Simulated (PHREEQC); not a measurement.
**Geothermal or formation water: an equilibrium model**

A made-up water analysis in mg/kgw, 35 °C, pH 7.31:

| constituent | mg/kgw |
|---|---|
| Na | 2380 |
| K | 676 |
| Ca | 278 |
| Mg | 117 |
| Cl | 4680 |
| S(6) as SO4 | 593 |
| Alkalinity as HCO3 | 14.2 |
| Si as SiO2 | 0.964 |
| Ba | 2.75 |

Valence states are taken as typed.

Model: Pitzer model, pitzer.dat, run in PHREEQC.

Precipitation was switched off in this run.

Problem. What specific conductance, osmotic coefficient, charge-balance error does the model give?

Solution. specific conductance 18200 µS/cm; osmotic coefficient 0.908; charge-balance error -0.1 %.

Problem. In which forms is C present?

Solution. HCO3- 92 %, CO2 7.1 % of the C.

Saturation is exceeded, for instance for Barite; the values hold only as long as no solid forms.
